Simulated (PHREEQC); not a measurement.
# Geothermal or formation water (model solution)

Synthetic water in mg/kgw, 65 °C, pH 6.43, pe 8.3: Na 2000; K 0.416; Ca 229; Mg 35.1; Cl 2940; S(6) as SO4 672; Alkalinity as HCO3 46; O(0) (dissolved oxygen) 0.902; Ba 2.75; N(5) as NO3 1.05; B 0.208; F 5.7.

Cl is adjusted to close the charge balance.
Valence states are taken as typed.

The numbers come from PHREEQC with the ion-association model, wateq4f.dat.

Each row changes one thing in this solution. Precipitation was switched off in this run.

```json
[
 {"case": "as made", "ionic strength (mol/kgw)": "0.109", "SO4-2 (mol/kgw)": "0.00495", "Ca+2 (mol/kgw)": "0.00490", "Mg+2 (mol/kgw)": "0.00106", "CO2 (mol/kgw)": "0.000391", "Ba+2 (mol/kgw)": "1.56e-5", "SI of Fluorite (CaF2)": "+0.12", "SI of Gypsum (CaSO4:2H2O)": "-0.87"},
 {"case": "temperature from 65 to 85 °C at the same typed pH", "ionic strength (mol/kgw)": "0.109", "SO4-2 (mol/kgw)": "0.00484", "Ca+2 (mol/kgw)": "0.00488", "Mg+2 (mol/kgw)": "0.000977", "CO2 (mol/kgw)": "0.000440", "Ba+2 (mol/kgw)": "1.59e-5", "SI of Fluorite (CaF2)": "-0.01", "SI of Gypsum (CaSO4:2H2O)": "-0.83"},
 {"case": "pH from 6.43 to 6.13 at the same alkalinity", "ionic strength (mol/kgw)": "0.109", "SO4-2 (mol/kgw)": "0.00495", "Ca+2 (mol/kgw)": "0.00490", "Mg+2 (mol/kgw)": "0.00106", "CO2 (mol/kgw)": "0.000784", "Ba+2 (mol/kgw)": "1.56e-5", "SI of Fluorite (CaF2)": "+0.12", "SI of Gypsum (CaSO4:2H2O)": "-0.87"},
 {"case": "K from 0.416 to 0.208 mg/kgw", "ionic strength (mol/kgw)": "0.109", "SO4-2 (mol/kgw)": "0.00495", "Ca+2 (mol/kgw)": "0.00490", "Mg+2 (mol/kgw)": "0.00106", "CO2 (mol/kgw)": "0.000391", "Ba+2 (mol/kgw)": "1.56e-5", "SI of Fluorite (CaF2)": "+0.12", "SI of Gypsum (CaSO4:2H2O)": "-0.87"}
]
```

Some of these states are supersaturated (in Barite, Fluorite, for instance). At this temperature some constants are extrapolated from 25 °C, and those without enthalpy data are left unchanged. Real BF4- forms and hydrolyses slowly; the run takes it at equilibrium.
